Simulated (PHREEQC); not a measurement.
Predominance of As at 25 °C: total As 0.0003 mol/kgw, in an inert sodium salt; pH is set by adding NaOH or an inert acid, and the ionic strength runs from 0.0019 to 0.14 mol/kgw over the map. No CO2 enters from the air. The second axis is pe, inside the stability field of water, with full redox equilibrium. The run lets Arsenolite, As_native precipitate or redissolve, and no other solid.  Each point names the form that holds most of the As.

All values are PHREEQC results (ion-association model, wateq4f.dat), not measurements.

At pe = -10, how does the predominant form change with pH (grid from 11 to 13, step 1)?

As_native (solid) at pH 11; H2AsO3- at pH 12; AsO4-3 at pH 13.

At pe = 3.5, how does the predominant form change with pH (grid from 1 to 13, step 1)?

H3AsO3 (aq) at pH 1 to 4; H2AsO4- at pH 5 to 7; HAsO4-2 at pH 8 to 11; AsO4-3 at pH 12 to 13.

Phases and species missing from the database can't appear, and slow reactions may keep a real system off this map.
